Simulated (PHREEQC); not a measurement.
PHREEQC input (ion-association model, phreeqc.dat):

```
SOLUTION 1
  temp 25
  units mmol/kgw
  pH 7 charge
  Cl 12
  K 12
END
USE solution 1
INCREMENTAL_REACTIONS true
KINETICS 1
  Quartz
    -formula SiO2
    -m0 0.053
    -parms 1.6 1
  -steps 3000 1750 2790 4360 7000 11100 17500 27900 43600 70000 111000 175000 279000 436000 700000 1.11e+06
  -cvode true
EQUILIBRIUM_PHASES 1
  Sylvite 0 0
  CO2(g) -1.5 10
  O2(g) -0.68 10
SELECTED_OUTPUT 1
  -reset false
  -pH true
  -pe true
  -ionic_strength true
  -water true
  -kinetic_reactants Quartz
  -totals C Cl K Si C(-4) C(4)
  -molalities H+ K+ H4SiO4 Cl- CO3-2 OH- O2 HCO3- CO2 (CO2)2
    H3SiO4- H2SiO4-2
  -equilibrium_phases Sylvite
  -saturation_indices Quartz
PRINT
  -reset false
END
```

Selected output (columns that matter, 16 of 16 rows; time (s) added in front):

```
time (s)	Si	m_H4SiO4	si_Quartz	dk_Quartz
3000	5.1696e-12	5.1695e-12	-7.3046	-5.1695e-12
4750	8.1851e-12	8.1851e-12	-7.105	-3.0156e-12
7540	1.2993e-11	1.2993e-11	-6.9043	-4.8077e-12
11900	2.0506e-11	2.0506e-11	-6.7061	-7.5131e-12
18900	3.2568e-11	3.2568e-11	-6.5052	-1.2062e-11
30000	5.1695e-11	5.1695e-11	-6.3046	-1.9127e-11
47500	8.1851e-11	8.1851e-11	-6.105	-3.0156e-11
75400	1.2993e-10	1.2993e-10	-5.9043	-4.8077e-11
119000	2.0506e-10	2.0506e-10	-5.7061	-7.5131e-11
189000	3.2568e-10	3.2568e-10	-5.5052	-1.2062e-10
300000	5.1695e-10	5.1695e-10	-5.3046	-1.9127e-10
475000	8.1851e-10	8.185e-10	-5.105	-3.0155e-10
754000	1.2993e-09	1.2993e-09	-4.9043	-4.8076e-10
1.19e+06	2.0506e-09	2.0505e-09	-4.7061	-7.5129e-10
1.89e+06	3.2567e-09	3.2567e-09	-4.5052	-1.2062e-09
3e+06	5.1694e-09	5.1693e-09	-4.3046	-1.9126e-09
```

Complexes and solids missing from the database can't appear.
